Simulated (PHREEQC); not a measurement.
A made-up water analysis in mg/kgw, 90 °C, pH 6.29:

| constituent | mg/kgw |
|---|---|
| Na | 4270 |
| K | 265 |
| Ca | 308 |
| Mg | 781 |
| Cl | 8460 |
| S(6) as SO4 | 1150 |
| Alkalinity as HCO3 | 38.2 |
| Si as SiO2 | 90.1 |
| Ba | 2.75 |
| Br | 71.7 |

Valence states are taken as typed.

The numbers come from PHREEQC with the Pitzer model, pitzer.dat.

```
Quantity                     Result
--------------------  -------------
ionic strength        0.320 mol/kgw
activity of water             0.992
specific conductance    66800 µS/cm
density                 0.977 g/cm³
osmotic coefficient           0.882
charge-balance error          1.5 %
```

| species | molality | activity | log γ |
|---|---|---|---|
| Cl- | 0.239 | 0.157 | -0.182 |
| Na+ | 0.186 | 0.129 | -0.157 |
| Mg+2 | 0.0321 | 0.00701 | -0.661 |
| SO4-2 | 0.0120 | 0.00132 | -0.956 |
| Ca+2 | 0.00768 | 0.00151 | -0.707 |
| K+ | 0.00678 | 0.00456 | -0.172 |
| H4SiO4 | 0.00150 | 0.00154 | 0.012 |
| Br- | 0.000897 | 0.000608 | -0.169 |
| HCO3- | 0.000617 | 0.000389 | -0.200 |
| CO2 | 0.000448 | 0.000469 | 0.020 |
| Ba+2 | 2.00e-5 | 3.99e-6 | -0.701 |
| H3SiO4- | 3.84e-6 | 2.06e-6 | -0.270 |
| MgOH+ | 2.63e-6 | 2.22e-6 | -0.074 |
| OH- | 1.33e-6 | 7.62e-7 | -0.241 |

This is a speciation only: nothing precipitates in the calculation. The solution is supersaturated, for example in Barite, so a real one may precipitate; this is no full list. Constants without temperature data keep their 25 °C values here.
